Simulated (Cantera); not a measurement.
Predominance diagram of Ca at 1050 K against the partial pressures of O2 and Br2 (log10, bar). Source: NASA polynomial tables (part measured, part estimated), evaluated in Cantera. Candidates: Ca(s), CaBr2(l), CaO(s). Only these pure phases compete in this equilibrium. Not in the tables: oxide halides.

**Question.** Which phase is stable at these pairs, and which metal-bearing vapour leads over it? (-23, 0); (-29, -17.5); (-21, -17.5); (-1, -14); (-5, -14); (-7, -14); (-11, -7)

**Answer.** 
```tsv
log p(O2)	log p(Br2)	phase	chief vapour	log p (bar)
-23	0	CaBr2(l)	CaBr2	-5.7
-29	-17.5	CaO(s)	CaBr2	-7.2
-21	-17.5	CaO(s)	CaBr2	-11.2
-1	-14	CaO(s)	CaBr2	-17.6
-5	-14	CaO(s)	CaBr2	-15.7
-7	-14	CaO(s)	CaBr2	-14.7
-11	-7	CaBr2(l)	CaBr2	-5.7
```
